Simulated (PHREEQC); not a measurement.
Solution (6.7 °C): 0.022 mol NaHCO3 and 0.02 mol K2HPO4 per kg of water. Closed to the air; pH follows from the charge balance.

Computed with PHREEQC (ion-association model, wateq4f.dat).

Give the saturation index SI = log(IAP/K) of Nahcolite (NaHCO3), Natron (Na2CO3:10H2O), before anything precipitates. Which could form?

Nahcolite -2.81; Natron -5.15. All of them are undersaturated. (pH 8.62.)

H3PO4, which wateq4f.dat lacks, is added to it with the constant of phreeqc.dat. Away from 25 °C the constants follow the database's enthalpies or fits; those with neither stay at their 25 °C values.
